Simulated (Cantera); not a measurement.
**Ignition delay**

Mixture: 4.18 % C₂H₄, 14.8 % O₂, 81.1 % N₂, equivalence ratio 0.85, at 9750 Torr, adiabatic and at constant volume. Ignition delay is the time to a rise of 400 K.

Computed with Cantera and GRI-Mech 3.0 (53 species, 325 reactions). GRI-Mech 3.0 was tuned for natural gas; its chemistry of ethylene as a main component is partial and can be far from experiment. The pressure lies above the range GRI-Mech 3.0 was tuned for (to about 10 atm).

| T0 (K) | delay (ms) |
|---|---|
| 1323 | 0.0778 |
| 1398 | 0.0190 |
| 1473 | 0.00745 |
| 1548 | 0.00419 |
| 1623 | 0.00278 |

| Property | Result |
|---|---|
| apparent activation energy between 1473 and 1623 K | 130 kJ/mol |
